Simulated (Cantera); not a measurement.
Cantera with NASA thermochemical tables; ideal gases at 1 bar, condensed phases pure. Values are per mole of reaction as written; species without (g) are pure solids or liquids, kept so even where they would boil at 1 bar.

2 N(g) + 3 CaF2 → 2 NF3(g) + 3 Ca(g), with ΔH° = 3002.2 kJ and ΔS° = 473.5 J/K at 300 K.

### Question
How far is the shortcut ΔG° ≈ ΔH°(300 K) − T·ΔS°(300 K) from the full temperature-dependent value at 1098, 1148, 1198, 1248, 1298, 1348, 1398 K?

### Answer
| T (K) | shortcut (kJ) | full (kJ) | difference (kJ) | difference in log10 K |
|---|---|---|---|---|
| 1098 | 2482.3 | 2529.6 | -47.2 | 2.25 |
| 1148 | 2458.7 | 2511.0 | -52.4 | 2.38 |
| 1198 | 2435.0 | 2492.7 | -57.7 | 2.51 |
| 1248 | 2411.3 | 2474.5 | -63.2 | 2.65 |
| 1298 | 2387.6 | 2456.6 | -69.0 | 2.78 |
| 1348 | 2364.0 | 2438.9 | -75.0 | 2.90 |
| 1398 | 2340.3 | 2421.4 | -81.2 | 3.03 |
The shortcut ignores the heat-capacity change of the reaction.
